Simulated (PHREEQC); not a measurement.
Part of a PHREEQC output (ion-association model, wateq4f.dat) (species under 1e-09 mol/kgw left out):

```
Initial solution 1.

-----------------------------Solution composition------------------------------

	Elements           Molality       Moles

	Cl                4.300e-04   4.300e-04
	F                 1.200e-03   1.200e-03
	K                 1.443e-02   1.443e-02
	Na                1.200e-03   1.200e-03
	P                 1.400e-02   1.400e-02

----------------------------Description of solution----------------------------

                                       pH  =   4.773      Charge balance
                                       pe  =   4.000
                        Activity of water  =   0.999
                 Ionic strength (mol/kgw)  =   1.572e-02
                       Mass of water (kg)  =   1.000e+00
                 Total alkalinity (eq/kg)  =  -5.001e-13
                       Temperature (°C)  =  25.00
                  Electrical balance (eq)  =   1.643e-12
 Percent error, 100*(Cat-|An|)/(Cat+|An|)  =   0.00
                               Iterations  =   9
                                  Total H  = 1.110404e+02
                                  Total O  = 5.556222e+01

----------------------------Distribution of species----------------------------

                                               Log       Log       Log    mole V
   Species          Molality    Activity  Molality  Activity     Gamma  cm³/mol

   H+              1.877e-05   1.685e-05    -4.727    -4.773    -0.047      0.00
   H2O             5.551e+01   9.995e-01     1.744    -0.000     0.000     18.07
Cl            4.300e-04
   Cl-             4.300e-04   3.783e-04    -3.367    -3.422    -0.056     (0)
F             1.200e-03
   F-              1.173e-03   1.031e-03    -2.931    -2.987    -0.056     (0)
   HF              2.598e-05   2.607e-05    -4.585    -4.584     0.002     (0)
   NaF             6.267e-07   6.290e-07    -6.203    -6.201     0.002     (0)
   HF2-            1.174e-07   1.032e-07    -6.930    -6.986    -0.056     (0)
   H2F2            1.765e-09   1.772e-09    -8.753    -8.752     0.002     (0)
K             1.443e-02
   K+              1.443e-02   1.269e-02    -1.841    -1.896    -0.056     (0)
   KHPO4-          1.267e-06   1.123e-06    -5.897    -5.950    -0.052     (0)
Na            1.200e-03
   Na+             1.199e-03   1.060e-03    -2.921    -2.975    -0.054     (0)
   NaF             6.267e-07   6.290e-07    -6.203    -6.201     0.002     (0)
   NaHPO4-         1.058e-07   9.376e-08    -6.976    -7.028    -0.052     (0)
P             1.400e-02
   H2PO4-          1.389e-02   1.232e-02    -1.857    -1.909    -0.052     (0)
   HPO4-2          7.395e-05   4.537e-05    -4.131    -4.343    -0.212     (0)
   H3PO4           3.046e-05   3.057e-05    -4.516    -4.515     0.002     (0)
   KHPO4-          1.267e-06   1.123e-06    -5.897    -5.950    -0.052     (0)
   NaHPO4-         1.058e-07   9.376e-08    -6.976    -7.028    -0.052     (0)

------------------------------Saturation indices-------------------------------

  Phase               SI** log IAP   log K(298 K,   1 atm)

  H2(g)           -17.55    -20.70   -3.15  H2
  H2O(g)           -1.51     -0.00    1.51  H2O
  Halite           -7.98     -6.40    1.58  NaCl
  O2(g)           -48.09    -50.99   -2.89  O2

**For a gas, SI = log10(fugacity). Fugacity = pressure * phi / 1 atm.
  For ideal gases, phi = 1.
```

**Question.** What share of the F does its main species hold, and what mean charge does dissolved F carry?

**Answer.** F- holds 98 % of the F; over all its species the charge per F is -0.98.

This is a speciation only: nothing precipitates in the calculation. Complexes and solids missing from the database can't appear. H3PO4, which wateq4f.dat lacks, is added to it with the constant of phreeqc.dat. Rows of some solids may be left out of the saturation table. The pe isn't typed and stays at its default of 4, so the indices of metals, sulfur and redox gases mean little.
